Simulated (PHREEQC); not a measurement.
# Acid mine or pickling water: an equilibrium model

A made-up water analysis in mg/L, 25 °C, pH 3.01, pe 11.1: Na 56.5; K 1.71e-06; Ca 296; Mg 144; Cl 56.6; S(6) as SO4 1870; N(5) as NO3 1.81; Cd 8.43; Zn 1.78; Fe(3) 206.

Valence states are taken as typed.

The numbers come from PHREEQC with the ion-association model, phreeqc.dat.

Problem. Give the saturation index SI = log(IAP/K) of Goethite (FeOOH), Gypsum (CaSO4:2H2O), Fe(OH)3(a) (Fe(OH)3), Jarosite-K (KFe3(SO4)2(OH)6), before anything precipitates. Which could form?

Solution. Goethite +5.60; Gypsum -0.31; Fe(OH)3(a) -0.30; Jarosite-K -1.06. Supersaturated: Goethite. (pH 3.01.)
